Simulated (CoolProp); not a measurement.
A single-stage vapour-compression cycle with the fluid: evaporating at 279.15 K (dew point), condensing at 302.15 K (bubble point), superheat 2 K, subcooling 5 K, compressor efficiency 0.6, no pressure losses. The same conditions are run with several fluids, on thermodynamics alone (safety and materials aside).

Model: reference Helmholtz-energy equation of state of each fluid (R152A: Outcalt 1996; R227EA: Lemmon 2016; R507A: Lemmon 2003; R1336mzz(Z): McLinden 2020; R1234ze(E): Thol 2016; R134a: Tillner-Roth 1994), in CoolProp. Blends and air are pseudo-pure fits.

| fluid | cooling COP | pressure ratio | discharge temperature (K) | refrigerating effect (kJ/kg) | volumetric capacity (kJ/m³) |
|---|---|---|---|---|---|
| R152A | 6.81 | 2.06 | 324.2 | 271 | 2750 |
| R227EA | (withheld) | 2.11 | (withheld) | 102 | (withheld) |
| R507A | 6.39 | 1.90 | 313.6 | 132 | 5080 |
| R1336mzz(Z) | 6.90 | 2.61 | 309.9 | 157 | (withheld) |
| R1234ze(E) | 6.75 | 2.09 | 312.4 | 158 | (withheld) |
| R134a | 6.74 | 2.07 | (withheld) | 171 | 2990 |

Problem. Complete the blanks.

Solution. 
- R227EA, cooling COP: 6.62
- R227EA, discharge temperature (K): 305.1
- R227EA, volumetric capacity (kJ/m³): 1980
- R1336mzz(Z), volumetric capacity (kJ/m³): 370
- R1234ze(E), volumetric capacity (kJ/m³): 2250
- R134a, discharge temperature (K): 316.6
